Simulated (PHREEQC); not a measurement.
PHREEQC input (ion-association model, phreeqc.dat):

```
SOLUTION 1
  temp 60
  units mmol/kgw
  pH 7 charge
END
USE solution 1
INCREMENTAL_REACTIONS true
KINETICS 1
  Quartz
    -formula SiO2
    -m0 0.37
    -parms 63 1
  -steps 62500 62500 62500 62500 62500 62500 62500 62500 62500 62500 62500 62500 62500 62500 62500 62500
  -cvode true
EQUILIBRIUM_PHASES 1
  CO2(g) -1.5 10
  O2(g) -0.68 10
SELECTED_OUTPUT 1
  -reset false
  -pH true
  -pe true
  -ionic_strength true
  -water true
  -kinetic_reactants Quartz
  -totals C Si C(-4) C(4)
  -molalities H+ H4SiO4 CO3-2 OH- O2 HCO3- CO2 (CO2)2 H3SiO4- H2SiO4-2
  -saturation_indices Quartz
PRINT
  -reset false
END
```

Selected output (columns that matter, 12 of 16 rows; time (s) added in front):

```
time (s)	pH	mu	Si	m_H4SiO4	m_OH-	si_Quartz	k_Quartz	dk_Quartz
62500	4.7871	1.641e-05	1.3382e-06	1.3381e-06	5.9428e-09	-2.3543	0.37	-1.3382e-06
125000	4.7871	1.641e-05	2.6704e-06	2.6703e-06	5.9428e-09	-2.0543	0.37	-1.3322e-06
250000	4.7871	1.641e-05	5.3172e-06	5.317e-06	5.9428e-09	-1.7552	0.36999	-1.3205e-06
312500	4.7871	1.641e-05	6.6318e-06	6.6316e-06	5.9428e-09	-1.6592	0.36999	-1.3146e-06
375000	4.7871	1.641e-05	7.9406e-06	7.9404e-06	5.9428e-09	-1.581	0.36999	-1.3088e-06
500000	4.7871	1.641e-05	1.0541e-05	1.0541e-05	5.9428e-09	-1.458	0.36999	-1.2972e-06
562500	4.7871	1.641e-05	1.1832e-05	1.1832e-05	5.9428e-09	-1.4078	0.36999	-1.2915e-06
687500	4.7871	1.641e-05	1.4398e-05	1.4398e-05	5.9427e-09	-1.3225	0.36999	-1.2801e-06
750000	4.7871	1.641e-05	1.5673e-05	1.5672e-05	5.9427e-09	-1.2857	0.36998	-1.2744e-06
812500	4.7871	1.641e-05	1.6941e-05	1.6941e-05	5.9427e-09	-1.2519	0.36998	-1.2688e-06
937500	4.7871	1.641e-05	1.9462e-05	1.9462e-05	5.9427e-09	-1.1916	0.36998	-1.2576e-06
1e+06	4.7871	1.641e-05	2.0714e-05	2.0714e-05	5.9427e-09	-1.1646	0.36998	-1.252e-06
```

Species that the database lacks are ignored. Constants without temperature data keep their 25 °C values here.
